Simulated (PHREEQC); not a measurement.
0.07 g of hydrous ferric oxide (600 m²/g; 0.2 weak and 0.005 strong sites per Fe, Dzombak-Morel constants, diffuse double layer) in 1 kg of water with 0.1 mol/kgw of an inert sodium salt and 0.00021 mol/kgw CaCl2, 5e-06 mol/kgw MgCl2 and 2.6e-05 mol/kgw PbCl2, at 25 °C; the pH is set by adding NaOH or the inert anion's acid. Oxygen is held at 0.21 atm. CO2 from the air is kept out. Precipitation was switched off in this run.

Base run: PHREEQC, ion-association model, wateq4f.dat. Each further column changes one thing. The table gives Pb sorbed (%).

```csv
pH,base,no electrostatic term (-no_edl),background salt from 0.1 to 0.01 mol/kgw,oxide from 0.07 to 0.35 g/kgw,0.00065 mol/kgw NaH2PO4 added
4,9.6,10.1,10.2,40.4,10.0
4.5,14.5,14.9,14.6,65.0,[?]
5,17.8,19.7,17.8,77.1,[?]
5.5,31.9,[?],31.3,89.0,[?]
6,66.7,[?],64.9,[?],52.5
6.5,91.7,98.1,91.0,99.6,91.4
7.5,99.7,99.9,99.8,100.0,99.9
8,99.9,100.0,100.0,100.0,100.0
8.5,100.0,100.0,100.0,100.0,100.0
9,100.0,100.0,100.0,100.0,100.0
9.5,100.0,99.9,100.0,100.0,100.0
10,99.9,99.5,99.8,100.0,100.0
```

Task: Complete the blanks.

Result: 
- 4.5, 0.00065 mol/kgw NaH2PO4 added: 14.4
- 5, 0.00065 mol/kgw NaH2PO4 added: 15.4
- 5.5, no electrostatic term (-no_edl): 45.4
- 5.5, 0.00065 mol/kgw NaH2PO4 added: 20.3
- 6, no electrostatic term (-no_edl): 85.7
- 6, oxide from 0.07 to 0.35 g/kgw: 97.6

In at least one series the solution becomes supersaturated in solids that the run did not let form, among them Pb(OH)2.  H3PO4, which wateq4f.dat lacks, is added to it with the constant of phreeqc.dat. The database has no phosphate complexes of Pb.
